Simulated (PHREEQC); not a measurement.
Part of a PHREEQC output (ion-association model, phreeqc.dat) (species under 1e-09 mol/kgw left out):

```
Initial solution 1.

-----------------------------Solution composition------------------------------

	Elements           Molality       Moles

	Cl                3.900e-02   3.900e-02
	Mn(2)             1.950e-02   1.950e-02

----------------------------Description of solution----------------------------

                                       pH  =   6.312      Charge balance
                                       pe  =   4.000
    Specific Conductance (µS/cm,  25°C)  = 3892
                        Density (g/cm³)  =   0.99914
                               Volume (L)  =   1.00331
                        Activity of water  =   0.999
                 Ionic strength (mol/kgw)  =   5.588e-02
                       Mass of water (kg)  =   1.000e+00
                 Total alkalinity (eq/kg)  =   1.310e-16
                       Temperature (°C)  =  25.00
                  Electrical balance (eq)  =  -8.670e-15
 Percent error, 100*(Cat-|An|)/(Cat+|An|)  =  -0.00
                               Iterations  =   4
                                  Total H  = 1.110124e+02
                                  Total O  = 5.550622e+01

----------------------------Distribution of species----------------------------

                                               Log       Log       Log    mole V
   Species          Molality    Activity  Molality  Activity     Gamma  cm³/mol

   H+              5.743e-07   4.877e-07    -6.241    -6.312    -0.071      0.00
   OH-             2.579e-08   2.073e-08    -7.589    -7.683    -0.095     -3.85
   H2O             5.551e+01   9.990e-01     1.744    -0.000     0.000     18.07
Cl            3.900e-02
   Cl-             3.768e-02   3.041e-02    -1.424    -1.517    -0.093     18.27
   MnCl+           1.291e-03   1.057e-03    -2.889    -2.976    -0.087     -2.96
   MnCl2           1.385e-05   1.403e-05    -4.859    -4.853     0.006     85.89
   MnCl3-          1.435e-07   1.175e-07    -6.843    -6.930    -0.087     43.68
Mn(2)         1.950e-02
   Mn+2            1.819e-02   8.530e-03    -1.740    -2.069    -0.329    -18.64
   MnCl+           1.291e-03   1.057e-03    -2.889    -2.976    -0.087     -2.96
   MnCl2           1.385e-05   1.403e-05    -4.859    -4.853     0.006     85.89
   MnOH+           5.485e-07   4.491e-07    -6.261    -6.348    -0.087     (0)
   MnCl3-          1.435e-07   1.175e-07    -6.843    -6.930    -0.087     43.68

------------------------------Saturation indices-------------------------------

  Phase               SI** log IAP   log K(298 K,   1 atm)

  H2(g)           -20.67    -23.77   -3.10  H2
  H2O(g)           -1.50     -0.00    1.50  H2O
  Hausmannite      -8.74     52.29   61.03  Mn3O4
  Manganite        -4.47     20.87   25.34  MnOOH
  O2(g)           -41.94    -44.83   -2.89  O2
  Pyrochroite      -4.65     10.55   15.20  Mn(OH)2
  Pyrolusite      -10.20     31.18   41.38  MnO2:H2O

**For a gas, SI = log10(fugacity). Fugacity = pressure * phi / 1 atm.
  For ideal gases, phi = 1.
```

**Question.** What share of the Mn does its main species hold, and what mean charge does dissolved Mn carry?

**Answer.** Mn+2 holds 93 % of the Mn; over all its species the charge per Mn is 1.93.

Precipitation was switched off in this run. Rows of some solids may be left out of the saturation table. The pe isn't typed and stays at its default of 4, so the indices of metals, sulfur and redox gases mean little.
